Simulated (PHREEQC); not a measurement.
A made-up water analysis in mmol/kgw, 25 °C, pH 2.01, pe 11.8:

| constituent | mmol/kgw |
|---|---|
| Na | 0.794 |
| K | 1.58 |
| Ca | 4.57 |
| Mg | 0.77 |
| Cl | 5.56 |
| S(6) | 14.5 |
| Sr | 0.11 |
| Ba | 0.00331 |
| Cu(2) | 0.00225 |
| Fe(3) | 0.0276 |

Valence states are taken as typed.

Model: ion-association model, phreeqc.dat, run in PHREEQC.

```
Quantity                       Value
--------------------  --------------
ionic strength        0.0360 mol/kgw
specific conductance      5590 µS/cm
total alkalinity        -16.1 meq/kg
charge-balance error         -10.8 %
```

| species | molality | activity | log γ |
|---|---|---|---|
| H+ | 0.0113 | 0.00977 | -0.062 |
| SO4-2 | 0.00815 | 0.00412 | -0.297 |
| Cl- | 0.00556 | 0.00464 | -0.078 |
| HSO4- | 0.00466 | 0.00391 | -0.076 |
| Ca+2 | 0.00326 | 0.00168 | -0.289 |
| K+ | 0.00154 | 0.00128 | -0.079 |
| CaSO4 | 0.00122 | 0.00123 | 0.004 |
| Na+ | 0.000778 | 0.000656 | -0.074 |
| Mg+2 | 0.000513 | 0.000269 | -0.281 |
| MgSO4 | 0.000257 | 0.000259 | 0.004 |
| CaHSO4+ | 9.38e-5 | 7.88e-5 | -0.076 |
| Sr+2 | 7.80e-5 | 4.02e-5 | -0.287 |
| KSO4- | 4.38e-5 | 3.71e-5 | -0.072 |
| SrSO4 | 3.20e-5 | 3.23e-5 | 0.004 |

This is a speciation only: nothing precipitates in the calculation. Saturation is exceeded, for instance for Barite, Hematite (slow to form); the values hold only as long as no solid forms.
